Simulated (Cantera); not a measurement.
An isothermal, constant-pressure homogeneous reactor starts with CH4 : H2 : O2 : N2 = 0.0021 : 1 : 0.0088 : 0.0066 (molar parts), at 2925 K and 0.133 bar.

Detailed kinetics in Cantera: GRI-Mech 3.0 (53 species, 325 reactions).

One state of this run: x CH4 = <1e-12; x H2 = 0.693; x O2 = 2.39e-6; x CH2CO = <1e-12; x H2O2 = 9.81e-11. x: mole fraction; the columns are a selection and need not sum to one.

Which value of t (s) does it belong to?
A) 0.00186
B) 2.00e-5
C) 0.537
D) 0.000599

C, 0.537
